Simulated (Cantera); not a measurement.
A perfectly stirred reactor is fed with C2H4 : O2 : N2 = 0.006 : 0.0089 : 1 (molar parts), equivalence ratio 2.0, at 1000000 Pa; it is held at 1050 K, and followed from long to short residence time.

Model: GRI-Mech 3.0 (53 species, 325 reactions), integrated in Cantera. GRI-Mech 3.0 was tuned for natural gas; its chemistry of ethylene as a main component is partial and can be far from experiment.

Problem. What does this change do: C2H4 0.006 to 0.00078 parts?

Solution. 
| quantity | before | after |
|---|---|---|
| x(C2H4) at τ = 8.70 s | 0.000751 | 1.09e-5 |
| x(O2) at τ = 8.70 s | 0.000140 | 0.00661 |
| x(CH2CO) at τ = 8.70 s | 2.95e-5 | 3.22e-6 |
| x(HCO) at τ = 8.70 s | 1.42e-10 | 6.61e-12 |
| x(H) at τ = 8.70 s | 3.14e-8 | 6.01e-10 |
| x(C2H4) at τ = 0.120 s | 0.00160 | 0.000108 |
| x(O2) at τ = 0.120 s | 0.00108 | 0.00723 |
| x(CH2CO) at τ = 0.120 s | 0.000127 | 2.61e-5 |
| x(HCO) at τ = 0.120 s | 6.16e-9 | 3.98e-10 |
| x(H) at τ = 0.120 s | 2.28e-7 | 2.03e-8 |
